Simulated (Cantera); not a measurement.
## Reactions in the system H-Li-N

Standard-state values (1 bar) from the NASA 1993 polynomials, evaluated with Cantera. Values are per mole of reaction as written; species without (g) are pure solids or liquids, kept so even where they would boil at 1 bar.

Li3N ⇌ 3 Li + N(g)

```json
[
 {"T (K)": "300", "ΔH° (kJ)": "637.3", "ΔS° (J/K)": "178.1", "ΔG° (kJ)": "583.8", "log10 K": "-101.65", "condensed phases": "Li3N(s), Li(s)"},
 {"T (K)": "548", "ΔH° (kJ)": "650.2", "ΔS° (J/K)": "207.8", "ΔG° (kJ)": "536.4", "log10 K": "-51.12", "condensed phases": "Li3N(s), Li(l)"},
 {"T (K)": "648", "ΔH° (kJ)": "650.5", "ΔS° (J/K)": "208.4", "ΔG° (kJ)": "515.5", "log10 K": "-41.56", "condensed phases": "Li3N(s), Li(l)"},
 {"T (K)": "748", "ΔH° (kJ)": "649.9", "ΔS° (J/K)": "207.4", "ΔG° (kJ)": "494.7", "log10 K": "-34.55", "condensed phases": "Li3N(s), Li(l)"},
 {"T (K)": "848", "ΔH° (kJ)": "648.2", "ΔS° (J/K)": "205.4", "ΔG° (kJ)": "474.1", "log10 K": "-29.20", "condensed phases": "Li3N(s), Li(l)"},
 {"T (K)": "948", "ΔH° (kJ)": "645.7", "ΔS° (J/K)": "202.6", "ΔG° (kJ)": "453.7", "log10 K": "-25.00", "condensed phases": "Li3N(s), Li(l)"},
 {"T (K)": "1048", "ΔH° (kJ)": "642.3", "ΔS° (J/K)": "199.2", "ΔG° (kJ)": "433.6", "log10 K": "-21.61", "condensed phases": "Li3N(s), Li(l)"}
]
```

3 Li(g) + NH3(g) ⇌ Li3N + 3 H(g)

| T (K) | ΔH° (kJ) | ΔS° (J/K) | ΔG° (kJ) | log10 K |
|---|---|---|---|---|
| 300 | 57.6 | -202.1 | 118.2 | -20.58 |
| 548 | 69.9 | -172.6 | 164.5 | -15.68 |
| 648 | 76.0 | -162.4 | 181.2 | -14.61 |
| 748 | 82.7 | -152.8 | 197.0 | -13.76 |
| 848 | 90.0 | -143.6 | 211.8 | -13.05 |
| 948 | 97.9 | -134.8 | 225.7 | -12.44 |
| 1048 | 106.4 | -126.3 | 238.8 | -11.90 |

NH3(g) + 3 Li ⇌ 3 H(g) + Li3N

```tsv
T (K)	ΔH° (kJ)	ΔS° (J/K)	ΔG° (kJ)	log10 K	condensed phases
300	535.4	126.9	497.4	-86.60	Li(s), Li3N(s)
548	533.3	123.8	465.5	-44.37	Li(l), Li3N(s)
648	536.8	129.5	452.8	-36.50	Li(l), Li3N(s)
748	540.9	135.5	439.6	-30.70	Li(l), Li3N(s)
848	545.8	141.6	425.7	-26.22	Li(l), Li3N(s)
948	551.3	147.7	411.3	-22.66	Li(l), Li3N(s)
1048	557.3	153.7	396.2	-19.75	Li(l), Li3N(s)
```
